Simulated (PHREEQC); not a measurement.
A solution holds 22 mmol/kgw HCl, 9.3 mmol/kgw FeCl2 and 0.032 mmol/kgw Fe2(SO4)3, at 25 °C. Closed to the air; pH follows from the charge balance.

Equilibrium calculation in PHREEQC: ion-association model, phreeqc.dat.

### Question
Give the saturation index SI = log(IAP/K) of Hematite (Fe2O3), Melanterite (FeSO4:7H2O), Fe(OH)3(a) (Fe(OH)3), Goethite (FeOOH), before anything precipitates. Which could form?

### Answer
Hematite +4.23; Melanterite -4.90; Fe(OH)3(a) -4.78; Goethite +1.11. Supersaturated: Hematite, Goethite. (pH 1.73.)
